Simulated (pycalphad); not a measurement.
Source of the numbers: pycalphad with the COST 507 light-alloy database (1999); pressure 1 atm. The database dates from 1999; later assessments differ in places, in temperatures and in the compounds included. Amounts are mole fractions of atoms.

Q: Give the equilibrium state of Al-1.38N (at.%) at 575 K.

A: 
```
T = 575.00 K, P = 101325 Pa, N = 1 mol of atoms
G = -22918 J/mol, H = 2807 J/mol, S = 44.74 J/(mol K)  (SER reference)
chemical potentials (J/mol): Al -18841, N -314286
phase             fraction      x(Al)       x(N)
FCC_A1              0.9724     1.0000      1e-14
ALN                 0.0276     0.5000     0.5000
```

Q: Give the equilibrium state of Al-1.38N (at.%) at 1150 K.

A: LIQUID, fraction 0.973, with 0.04 N at.%; ALN, fraction 0.027, with 50.0 N at.%.

Database names, with the compositions (at.%) that they take in these runs: ALN: Al 50 N 50. FCC_A1 is fcc.
